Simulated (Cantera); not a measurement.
Standard-state values (1 bar) from the NASA 1993 polynomials, evaluated with Cantera. Values are per mole of reaction as written; species without (g) are pure solids or liquids, kept so even where they would boil at 1 bar. VO: taken at fixed stoichiometry.

VO2(g) + 2 H(g) = VO + H2O(g), with ΔH° = -877.0 kJ and ΔS° = -266.8 J/K at 300 K.

Q: How far is the shortcut ΔG° ≈ ΔH°(300 K) − T·ΔS°(300 K) from the full temperature-dependent value at 1598, 1648, 1698, 1748, 1798, 1848, 1898 K?

A: 
```json
[
 {"T (K)": "1598", "shortcut (kJ)": "-450.6", "full (kJ)": "-447.3", "difference (kJ)": "-3.2", "difference in log10 K": "0.11"},
 {"T (K)": "1648", "shortcut (kJ)": "-437.2", "full (kJ)": "-434.1", "difference (kJ)": "-3.1", "difference in log10 K": "0.10"},
 {"T (K)": "1698", "shortcut (kJ)": "-423.9", "full (kJ)": "-420.8", "difference (kJ)": "-3.0", "difference in log10 K": "0.09"},
 {"T (K)": "1748", "shortcut (kJ)": "-410.5", "full (kJ)": "-407.7", "difference (kJ)": "-2.9", "difference in log10 K": "0.09"},
 {"T (K)": "1798", "shortcut (kJ)": "-397.2", "full (kJ)": "-394.5", "difference (kJ)": "-2.7", "difference in log10 K": "0.08"},
 {"T (K)": "1848", "shortcut (kJ)": "-383.8", "full (kJ)": "-381.4", "difference (kJ)": "-2.5", "difference in log10 K": "0.07"},
 {"T (K)": "1898", "shortcut (kJ)": "-370.5", "full (kJ)": "-368.3", "difference (kJ)": "-2.2", "difference in log10 K": "0.06"}
]
```
The shortcut ignores the heat-capacity change of the reaction.
